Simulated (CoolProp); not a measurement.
A single-stage vapour-compression cycle with the fluid: evaporating at 280.15 K (dew point), condensing at 333.15 K (bubble point), superheat 10 K, subcooling 5 K, compressor efficiency 0.85, no pressure losses. The same conditions are run with several fluids, on thermodynamics alone (safety and materials aside).

Model: reference Helmholtz-energy equation of state of each fluid (vinyl chloride: Thol 2022; 1-butene: Lemmon 2005; C3F8 (R218): Lemmon 2006; neopentane: Lemmon 2006; R507A: Lemmon 2003; R236FA: Pan 2012), in CoolProp. Blends and air are pseudo-pure fits.

**Question.** Rank vinyl chloride, 1-butene, C3F8 (R218), neopentane, R507A, R236FA by cooling COP, highest first.

**Answer.** vinyl chloride (3.80), 1-butene (3.70), neopentane (3.57), R236FA (3.45), R507A (2.84), C3F8 (R218) (2.33)

```json
[
 {"fluid": "vinyl chloride", "pressure ratio": "4.49", "discharge temperature (K)": "377.5", "refrigerating effect (kJ/kg)": "272", "volumetric capacity (kJ/m³)": "1640"},
 {"fluid": "1-butene", "pressure ratio": "4.60", "discharge temperature (K)": "347.8", "refrigerating effect (kJ/kg)": "282", "volumetric capacity (kJ/m³)": "1140"},
 {"fluid": "C3F8 (R218)", "pressure ratio": "3.93", "discharge temperature (K)": "334.1", "refrigerating effect (kJ/kg)": "37.2", "volumetric capacity (kJ/m³)": "1740"},
 {"fluid": "neopentane", "pressure ratio": "4.98", "discharge temperature (K)": "333.2", "refrigerating effect (kJ/kg)": "221", "volumetric capacity (kJ/m³)": "635"},
 {"fluid": "R507A", "pressure ratio": "3.81", "discharge temperature (K)": "351.5", "refrigerating effect (kJ/kg)": "89.9", "volumetric capacity (kJ/m³)": "3380"},
 {"fluid": "R236FA", "pressure ratio": "5.36", "discharge temperature (K)": "336.7", "refrigerating effect (kJ/kg)": "103", "volumetric capacity (kJ/m³)": "976"}
]
```

The compression ends wet for: neopentane.
